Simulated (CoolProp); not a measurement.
A single-stage vapour-compression cycle with the fluid: evaporating at 212.15 K (dew point), condensing at 238.15 K (bubble point), superheat 0 K, subcooling 5 K, compressor efficiency 0.85, no pressure losses. The same conditions are run with several fluids, on thermodynamics alone (safety and materials aside).

Values from CoolProp's reference Helmholtz-energy equation of state of each fluid (fluoroethane (R161): Wu 2012; R152A: Outcalt 1996; CH2F2 (R32): Tillner-Roth 1997; R1123: Akasaka 2020; ethane: Bücker 2006; R143a: Lemmon and Jacobsen 2000).

```json
[
 {"fluid": "fluoroethane (R161)", "cooling COP": "(withheld)", "pressure ratio": "3.79", "discharge temperature (K)": "272.6", "refrigerating effect (kJ/kg)": "408", "volumetric capacity (kJ/m³)": "339"},
 {"fluid": "R152A", "cooling COP": "(withheld)", "pressure ratio": "4.32", "discharge temperature (K)": "270.3", "refrigerating effect (kJ/kg)": "328", "volumetric capacity (kJ/m³)": "174"},
 {"fluid": "CH2F2 (R32)", "cooling COP": "6.30", "pressure ratio": "(withheld)", "discharge temperature (K)": "287.8", "refrigerating effect (kJ/kg)": "358", "volumetric capacity (kJ/m³)": "670"},
 {"fluid": "R1123", "cooling COP": "6.43", "pressure ratio": "3.23", "discharge temperature (K)": "258.7", "refrigerating effect (kJ/kg)": "198", "volumetric capacity (kJ/m³)": "981"},
 {"fluid": "ethane", "cooling COP": "6.27", "pressure ratio": "2.51", "discharge temperature (K)": "(withheld)", "refrigerating effect (kJ/kg)": "393", "volumetric capacity (kJ/m³)": "(withheld)"},
 {"fluid": "R143a", "cooling COP": "(withheld)", "pressure ratio": "3.48", "discharge temperature (K)": "255.6", "refrigerating effect (kJ/kg)": "(withheld)", "volumetric capacity (kJ/m³)": "515"}
]
```

Q: What belongs in the gaps?

A: 
- fluoroethane (R161), cooling COP: 6.46
- R152A, cooling COP: 6.48
- CH2F2 (R32), pressure ratio: 3.60
- ethane, discharge temperature (K): 260.1
- ethane, volumetric capacity (kJ/m³): 2660
- R143a, cooling COP: 6.49
- R143a, refrigerating effect (kJ/kg): 208
